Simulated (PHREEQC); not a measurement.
## Polishing slurry liquid: speciation

Make-up at 65 °C: 0.0032 mol H2SO4 and 0.00091 mol Al(NO3)3 per kg of water. Closed to the air; pH follows from the charge balance.

Computed with PHREEQC (ion-association model, phreeqc.dat).

Q: Give the saturation index SI = log(IAP/K) of Gibbsite (Al(OH)3), Al(OH)3(a) (Al(OH)3), before anything precipitates. Which could form?

A: Gibbsite -3.07; Al(OH)3(a) -5.44. All of them are undersaturated. (pH 2.33.)

Constants without temperature data keep their 25 °C values here.

A positive SI says that a solid can form, not how fast.
